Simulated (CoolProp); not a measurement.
Vapour-liquid equilibrium of R134a (1) + CF3OCH3 (HFE-143m) (2) at 309.4 K; x and y are mole fractions of (1).

Model: multi-fluid Helmholtz-energy mixture model, Tillner-Roth 1994 and Akasaka 2012; pair parameters Bell 2016, in CoolProp.

Problem. Give the bubble pressure and the first vapour's composition at x = 0.05, 0.2, 0.35. Is there an azeotrope?

Solution. x = 0.05: 0.7970 MPa, y = 0.058; x = 0.2: 0.8223 MPa, y = 0.224; x = 0.35: 0.8448 MPa, y = 0.380. No azeotrope shows between x = 0.05 and 0.95.

The pair parameters rest on a limited set of measurements; away from them the model extrapolates.
